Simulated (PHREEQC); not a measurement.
Part of a PHREEQC output (Pitzer model, pitzer.dat) (species under 1e-09 mol/kgw left out):

```
Initial solution 1.

-----------------------------Solution composition------------------------------

	Elements           Molality       Moles

	C(4)              1.200e-04   1.200e-04
	Cl                6.600e-01   6.600e-01
	Sr                3.300e-01   3.300e-01

----------------------------Description of solution----------------------------

                                       pH  =   5.024      Charge balance
                                       pe  =   4.000
    Specific Conductance (µS/cm,  20°C)  = 42517
                        Density (g/cm³)  =   1.04313
                               Volume (L)  =   1.00881
                        Activity of water  =   0.985
                 Ionic strength (mol/kgw)  =   9.900e-01
                       Mass of water (kg)  =   1.000e+00
                 Total alkalinity (eq/kg)  =   3.681e-16
                       Total CO2 (mol/kg)  =   1.200e-04
                       Temperature (°C)  =  20.00
                  Electrical balance (eq)  =   1.948e-11
 Percent error, 100*(Cat-|An|)/(Cat+|An|)  =   0.00
                               Iterations  =  14
                         Gamma iterations  =   4
                      Osmotic coefficient  =   0.87125
                         Density of water  =   0.99820
                                  Total H  = 1.110125e+02
                                  Total O  = 5.550647e+01

----------------------------Distribution of species----------------------------

                                                    MacInnes  MacInnes
                                MacInnes       Log       Log       Log    mole V
   Species          Molality    Activity  Molality  Activity     Gamma  cm³/mol

   H+              1.169e-05   9.465e-06    -4.932    -5.024    -0.092      0.00
   OH-             2.104e-09   7.121e-10    -8.677    -9.147    -0.471     -2.38
   H2O             5.551e+01   9.846e-01     1.744    -0.007     0.000     18.05
C(4)          1.200e-04
   CO2             1.083e-04   1.076e-04    -3.965    -3.968    -0.003     34.19
   HCO3-           1.169e-05   4.758e-06    -4.932    -5.323    -0.390     26.97
Cl            6.600e-01
   Cl-             6.600e-01   3.980e-01    -0.180    -0.400    -0.220     18.75
Sr            3.300e-01
   Sr+2            3.300e-01   8.128e-02    -0.481    -1.090    -0.609    -16.29

------------------------------Saturation indices-------------------------------

  Phase               SI** log IAP   log K(293 K,   1 atm)

  CO2(g)           -2.56     -3.97   -1.41  CO2
  H2O(g)           -1.64     -0.01    1.63  H2O

**For a gas, SI = log10(fugacity). Fugacity = pressure * phi / 1 atm.
  For ideal gases, phi = 1.
```

### Question
What share of the C does its main species hold, and what mean charge does dissolved C carry?

### Answer
CO2 holds 90 % of the C; over all its species the charge per C is -0.10.

Precipitation was switched off in this run. Rows of some solids may be left out of the saturation table. The pe isn't typed and stays at its default of 4, so the indices of metals, sulfur and redox gases mean little.
